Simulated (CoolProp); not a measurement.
The fluid at 478.12 K and 0.125 MPa (gas) is heated at constant pressure to 490.5 K. The same conditions are run with several fluids, on thermodynamics alone (safety and materials aside).

Values from CoolProp's reference Helmholtz-energy equation of state of each fluid (R507A: Lemmon 2003; the fluoroketone C6F12O (FK-5-1-12): McLinden 2015; 1-butene: Lemmon 2005; hydrogen sulfide: Lemmon 2006; n-heptane: Span 2003). Blends and air are pseudo-pure fits.

### Question
Rank R507A, the fluoroketone C6F12O (FK-5-1-12), 1-butene, hydrogen sulfide, n-heptane by heat (kJ/kg), highest first.

### Answer
n-heptane (30.6), 1-butene (27.9), R507A (14.2), hydrogen sulfide (13.5), the fluoroketone C6F12O (FK-5-1-12) (13.0)

| fluid | final density (kg/m³) |
|---|---|
| R507A | 3.04 |
| the fluoroketone C6F12O (FK-5-1-12) | 9.84 |
| 1-butene | 1.73 |
| hydrogen sulfide | 1.05 |
| n-heptane | 3.14 |
